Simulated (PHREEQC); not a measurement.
Part of a PHREEQC output (ion-association model, phreeqc.dat) (species under 1e-09 mol/kgw left out):

```
Initial solution 1.

-----------------------------Solution composition------------------------------

	Elements           Molality       Moles

	C(4)              1.604e-05   1.604e-05  Equilibrium with CO2(g)
	Cl                2.300e-01   2.300e-01
	K                 2.300e-01   2.300e-01

----------------------------Description of solution----------------------------

                                       pH  =   5.596      Charge balance
                                       pe  =   4.000
    Specific Conductance (µS/cm,  25°C)  = 26818
                        Density (g/cm³)  =   1.00770
                               Volume (L)  =   1.00937
                        Activity of water  =   0.992
                 Ionic strength (mol/kgw)  =   2.300e-01
                       Mass of water (kg)  =   1.000e+00
                 Total alkalinity (eq/kg)  =   2.194e-13
                       Total CO2 (mol/kg)  =   1.604e-05
                       Temperature (°C)  =  25.00
                  Electrical balance (eq)  =  -2.195e-13
 Percent error, 100*(Cat-|An|)/(Cat+|An|)  =  -0.00
                               Iterations  =  16
                                  Total H  = 1.110124e+02
                                  Total O  = 5.550625e+01

----------------------------Distribution of species----------------------------

                                               Log       Log       Log    mole V
   Species          Molality    Activity  Molality  Activity     Gamma  cm³/mol

   H+              3.201e-06   2.536e-06    -5.495    -5.596    -0.101      0.00
   OH-             5.693e-09   3.960e-09    -8.245    -8.402    -0.158     -3.44
   H2O             5.551e+01   9.922e-01     1.744    -0.003     0.000     18.07
C(4)          1.604e-05
   CO2             1.285e-05   1.355e-05    -4.891    -4.868     0.023     34.43
   HCO3-           3.195e-06   2.357e-06    -5.495    -5.628    -0.132     25.63
Cl            2.300e-01
   Cl-             2.300e-01   1.622e-01    -0.638    -0.790    -0.152     18.49
K             2.300e-01
   K+              2.300e-01   1.613e-01    -0.638    -0.792    -0.154      9.37

------------------------------Saturation indices-------------------------------

  Phase               SI** log IAP   log K(298 K,   1 atm)

  CO2(g)           -3.40     -4.87   -1.47  CO2	 Pressure   0.0 atm, phi 1.000
  H2(g)           -19.24    -22.34   -3.10  H2
  H2O(g)           -1.51     -0.00    1.50  H2O
  O2(g)           -44.81    -47.70   -2.89  O2
  Sylvite          -2.48     -1.58    0.90  KCl

**For a gas, SI = log10(fugacity). Fugacity = pressure * phi / 1 atm.
  For ideal gases, phi = 1.
```

Problem. What share of the C does its main species hold, and what mean charge does dissolved C carry?

Solution. CO2 holds 80 % of the C; over all its species the charge per C is -0.20.

This is a speciation only: nothing precipitates in the calculation. Complexes and solids missing from the database can't appear. Rows of some solids may be left out of the saturation table. The pe isn't typed and stays at its default of 4, so the indices of metals, sulfur and redox gases mean little.
